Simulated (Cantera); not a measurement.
What does this Cantera script print?

```python
import numpy as np
import cantera as ct

gas_names = """
    H H2 H2S Ni NiS S SH S2 S8
""".split()
cond_names = """
    Ni(cr) Ni(L) NiS(b) NiS(a) NiS(L) NiS2(s) NiS2(L) Ni3S2(I) Ni3S2(II) Ni3S2(L) Ni3S4(s) S(cr1) S(cr2)
    S(L)
""".split()


# ... load() reads the species with a 1 bar reference pressure and builds the phases ...
atoms = {
    'Ni': {'Ni': 1},
    'H2S': {'H': 2, 'S': 1},
    'H2': {'H': 2},
}
top_T = {'Ni3S4(s)': 620}  # K; cautious upper limits of use, not melting points


# ... equilibrate(T, P, feed) seeds the gas with the atoms and calls Mixture.equilibrate('TP', solver="vcs", rtol=1e-11, max_steps=5000) ...
results = []
P = 33000  # Pa
for T in [625, 675, 725, 775, 825, 875, 925, 975, 1025, 1075, 1125, 1175, 1225, 1275]:
    for m in [4.5, 7.2, 11, 18, 29, 45, 71, 110, 180, 280]:
        feed = {'Ni': 1, 'H2S': 0.0087, 'H2': m}  # mol
        mix = equilibrate(T, P, feed)
        results.append((T, P, feed, dict(zip(mix.species_names, mix.species_moles))))

for T, P, feed, n in results:
    print(f"{T:7g} {feed['H2']:10.4g}  " + (" + ".join(c for c in cond_names if n.get(c, 0) > 1e-12) or "gas only"))
```

Output:

```
    625        4.5  Ni(cr) + Ni3S2(I)
    625        7.2  Ni(cr) + Ni3S2(I)
    625         11  Ni(cr) + Ni3S2(I)
    625         18  Ni(cr) + Ni3S2(I)
    625         29  Ni(cr) + Ni3S2(I)
    625         45  Ni(cr) + Ni3S2(I)
    625         71  Ni(cr) + Ni3S2(I)
    625        110  Ni(cr) + Ni3S2(I)
    625        180  Ni(cr) + Ni3S2(I)
    625        280  Ni(cr) + Ni3S2(I)
    675        4.5  Ni(cr) + Ni3S2(I)
    675        7.2  Ni(cr) + Ni3S2(I)
    675         11  Ni(cr) + Ni3S2(I)
    675         18  Ni(cr) + Ni3S2(I)
    675         29  Ni(cr) + Ni3S2(I)
    675         45  Ni(cr) + Ni3S2(I)
    675         71  Ni(cr) + Ni3S2(I)
    675        110  Ni(cr) + Ni3S2(I)
    675        180  Ni(cr)
    675        280  Ni(cr)
    725        4.5  Ni(cr) + Ni3S2(I)
    725        7.2  Ni(cr) + Ni3S2(I)
    725         11  Ni(cr) + Ni3S2(I)
    725         18  Ni(cr) + Ni3S2(I)
    725         29  Ni(cr) + Ni3S2(I)
    725         45  Ni(cr) + Ni3S2(I)
    725         71  Ni(cr)
    725        110  Ni(cr)
    725        180  Ni(cr)
    725        280  Ni(cr)
    775        4.5  Ni(cr) + Ni3S2(I)
    775        7.2  Ni(cr) + Ni3S2(I)
    775         11  Ni(cr) + Ni3S2(I)
    775         18  Ni(cr) + Ni3S2(I)
    775         29  Ni(cr)
    775         45  Ni(cr)
    775         71  Ni(cr)
    775        110  Ni(cr)
    775        180  Ni(cr)
    775        280  Ni(cr)
    825        4.5  Ni(cr) + Ni3S2(I)
    825        7.2  Ni(cr) + Ni3S2(I)
    825         11  Ni(cr)
    825         18  Ni(cr)
    825         29  Ni(cr)
    825         45  Ni(cr)
    825         71  Ni(cr)
    825        110  Ni(cr)
    825        180  Ni(cr)
    825        280  Ni(cr)
    875        4.5  Ni(cr) + Ni3S2(II)
    875        7.2  Ni(cr)
    875         11  Ni(cr)
    875         18  Ni(cr)
    875         29  Ni(cr)
    875         45  Ni(cr)
    875         71  Ni(cr)
    875        110  Ni(cr)
    875        180  Ni(cr)
    875        280  Ni(cr)
    925        4.5  Ni(cr)
    925        7.2  Ni(cr)
    925         11  Ni(cr)
    925         18  Ni(cr)
    925         29  Ni(cr)
    925         45  Ni(cr)
    925         71  Ni(cr)
    925        110  Ni(cr)
    925        180  Ni(cr)
    925        280  Ni(cr)
    975        4.5  Ni(cr)
    975        7.2  Ni(cr)
    975         11  Ni(cr)
    975         18  Ni(cr)
    975         29  Ni(cr)
    975         45  Ni(cr)
    975         71  Ni(cr)
    975        110  Ni(cr)
    975        180  Ni(cr)
    975        280  Ni(cr)
   1025        4.5  Ni(cr)
   1025        7.2  Ni(cr)
   1025         11  Ni(cr)
   1025         18  Ni(cr)
   1025         29  Ni(cr)
   1025         45  Ni(cr)
   1025         71  Ni(cr)
   1025        110  Ni(cr)
   1025        180  Ni(cr)
   1025        280  Ni(cr)
   1075        4.5  Ni(cr)
   1075        7.2  Ni(cr)
   1075         11  Ni(cr)
   1075         18  Ni(cr)
   1075         29  Ni(cr)
   1075         45  Ni(cr)
   1075         71  Ni(cr)
   1075        110  Ni(cr)
   1075        180  Ni(cr)
   1075        280  Ni(cr)
   1125        4.5  Ni(cr)
   1125        7.2  Ni(cr)
   1125         11  Ni(cr)
   1125         18  Ni(cr)
   1125         29  Ni(cr)
   1125         45  Ni(cr)
   1125         71  Ni(cr)
   1125        110  Ni(cr)
   1125        180  Ni(cr)
   1125        280  Ni(cr)
   1175        4.5  Ni(cr)
   1175        7.2  Ni(cr)
   1175         11  Ni(cr)
   1175         18  Ni(cr)
   1175         29  Ni(cr)
   1175         45  Ni(cr)
   1175         71  Ni(cr)
   1175        110  Ni(cr)
   1175        180  Ni(cr)
   1175        280  Ni(cr)
   1225        4.5  Ni(cr)
   1225        7.2  Ni(cr)
   1225         11  Ni(cr)
   1225         18  Ni(cr)
   1225         29  Ni(cr)
   1225         45  Ni(cr)
   1225         71  Ni(cr)
   1225        110  Ni(cr)
   1225        180  Ni(cr)
   1225        280  Ni(cr)
   1275        4.5  Ni(cr)
   1275        7.2  Ni(cr)
   1275         11  Ni(cr)
   1275         18  Ni(cr)
   1275         29  Ni(cr)
   1275         45  Ni(cr)
   1275         71  Ni(cr)
   1275        110  Ni(cr)
   1275        180  Ni(cr)
   1275        280  Ni(cr)
```

Method: chemical equilibrium by Gibbs-energy minimisation in Cantera with the NASA 1993 tables (ideal gas, pure condensed phases).
